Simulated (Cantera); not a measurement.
Charge: 1 mol C₂F₆, 0.036 mol F₂, equilibrated at 3298.15 K and 1.33 mbar.

Equilibrium computed with Cantera from the NASA thermochemical tables; the gas is ideal and each condensed phase is pure. Candidate condensed phases: C; 13 gas species. The feed counts by its element totals alone. The numbers say what is thermodynamically allowed, not how fast it happens.

Base state: F 0.811, C 0.102, C₃ 0.0351, CF 0.0333, C₂ 0.0186, CF₂ 0.000282, C₅ 6.03e-5, C₄ 5.25e-5 (mole fractions); condensed: gas only.

Problem. What changes in the equilibrium state with this change: F₂ from 0.036 to 1.9 mol?

Solution. 
```
species    before     after
-------  --------  --------
F           0.811     0.864
C           0.102    0.0799
CF         0.0333    0.0279
C₃         0.0351    0.0170
C₂         0.0186    0.0114
C₅        6.03e-5   1.80e-5
C₄        5.25e-5   2.00e-5
CF₂      0.000282  0.000251
```

Problem. What changes in the equilibrium state with this change: pressure from 1.33 mbar to 0.580 bar?

Solution. 
```tsv
species	before	after
F	0.811	0.591
CF₂	0.000282	0.287
CF	0.0333	0.107
C	0.102	0.00103
C₂	0.0186	0.000829
C₃	0.0351	0.00690
CF₄	<1e-9	0.00116
CF₃	1.22e-8	0.00394
C₂F₂	6.96e-8	0.000312
F₂	7.25e-8	1.68e-5
C₅	6.03e-5	0.000231
```
Gases not in the tables: C₂F₆ and larger saturated fluorocarbons.
